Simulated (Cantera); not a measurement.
# Stirred combustor or abatement burner

A perfectly stirred reactor is fed with 8.99 % C₂H₆, 19.1 % O₂, 71.9 % N₂, equivalence ratio 1.7, at 101000 Pa; it is adiabatic with a 675 K inlet, and is followed from long to short residence time, starting on the burning branch (τ in s: 0.12, 0.048, 0.018, 0.0069, 0.0026, 0.001, 0.00038, 0.00015, 5.5e-05, 2.1e-05).

Detailed kinetics in Cantera: GRI-Mech 3.0 (53 species, 325 reactions).

| τ (s) | T (K) | x C₂H₆ | x O₂ | x CO₂ | x C₂H₄ | x CH₂CO | x CH₂ |
|---|---|---|---|---|---|---|---|
| 0.12 | 2117 | 5.76e-7 | 4.70e-5 | 0.0350 | 1.10e-6 | 6.11e-7 | 9.67e-7 |
| 0.048 | 2114 | 1.35e-6 | 9.67e-5 | 0.0351 | 2.53e-6 | 1.27e-6 | 2.10e-6 |
| 0.018 | 2110 | 3.32e-6 | 0.000211 | 0.0352 | 6.16e-6 | 2.74e-6 | 4.70e-6 |
| 0.0069 | 2104 | 8.07e-6 | 0.000457 | 0.0353 | 1.50e-5 | 5.79e-6 | 9.98e-6 |
| 0.0026 | 2096 | 2.02e-5 | 0.00102 | 0.0352 | 3.80e-5 | 1.25e-5 | 2.05e-5 |
| 0.0010 | 2080 | 5.17e-5 | 0.00230 | 0.0347 | 9.86e-5 | 2.69e-5 | 3.88e-5 |
| 0.00038 | 2043 | 0.000148 | 0.00557 | 0.0326 | 0.000286 | 6.30e-5 | 6.75e-5 |
| 0.00015 | 1895 | 0.000802 | 0.0202 | 0.0246 | 0.00161 | 0.000310 | 7.96e-5 |
| 5.5e-5 | 675 | 0.0899 | 0.191 | <1e-12 | <1e-12 | <1e-12 | <1e-12 |
| 2.1e-5 | 675 | 0.0899 | 0.191 | <1e-12 | <1e-12 | <1e-12 | <1e-12 |
x: mole fraction; the columns are a selection and need not sum to one.
